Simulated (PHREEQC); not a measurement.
PHREEQC input (ion-association model, phreeqc.dat):

```
SOLUTION 1
  temp 45
  units mmol/kgw
  pH 7 charge
  P 42
  Na 126
END
```

Output (species under 1e-08 mol/kgw left out):

```
Initial solution 1.

-----------------------------Solution composition------------------------------

	Elements           Molality       Moles

	Na                1.260e-01   1.260e-01
	P                 4.200e-02   4.200e-02

----------------------------Description of solution----------------------------

                                       pH  =  11.505      Charge balance
                                       pe  =   4.000
    Specific Conductance (µS/cm,  45°C)  = 16536
                        Density (g/cm³)  =   0.99773
                               Volume (L)  =   1.00951
                        Activity of water  =   0.997
                 Ionic strength (mol/kgw)  =   2.125e-01
                       Mass of water (kg)  =   1.000e+00
                 Total alkalinity (eq/kg)  =   8.400e-02
                       Temperature (°C)  =  45.00
                  Electrical balance (eq)  =  -1.762e-15
 Percent error, 100*(Cat-|An|)/(Cat+|An|)  =  -0.00
                               Iterations  =  10
                                  Total H  = 1.110495e+02
                                  Total O  = 5.569276e+01

----------------------------Distribution of species----------------------------

                                               Log       Log       Log    mole V
   Species          Molality    Activity  Molality  Activity     Gamma  cm³/mol

   OH-             1.854e-02   1.286e-02    -1.732    -1.891    -0.159     -3.05
   H2O             5.551e+01   9.968e-01     1.744    -0.001     0.000     18.19
Na            1.260e-01
   Na+             1.248e-01   9.193e-02    -0.904    -1.037    -0.133     -0.15
   NaHPO4-         1.184e-03   8.708e-04    -2.926    -3.060    -0.134     52.53
P             4.200e-02
   PO4-3           2.346e-02   1.018e-03    -1.630    -2.992    -1.362    -21.25
   HPO4-2          1.736e-02   4.858e-03    -1.761    -2.314    -0.553      7.71
   NaHPO4-         1.184e-03   8.708e-04    -2.926    -3.060    -0.134     52.53
   H2PO4-          2.996e-07   2.203e-07    -6.523    -6.657    -0.134     33.47

------------------------------Saturation indices-------------------------------

  Phase               SI** log IAP   log K(318 K,   1 atm)

  H2(g)           -31.11    -34.24   -3.13  H2
  H2O(g)           -1.03     -0.00    1.03  H2O
  O2(g)           -14.84    -17.85   -3.01  O2

**For a gas, SI = log10(fugacity). Fugacity = pressure * phi / 1 atm.
  For ideal gases, phi = 1.
```

No solid was allowed to form. Complexes and solids missing from the database can't appear. Constants without temperature data keep their 25 °C values here. Rows of some solids may be left out of the saturation table. The pe isn't typed and stays at its default of 4, so the indices of metals, sulfur and redox gases mean little. Solids whose constants lack an enthalpy keep their 25 °C log K in the table.
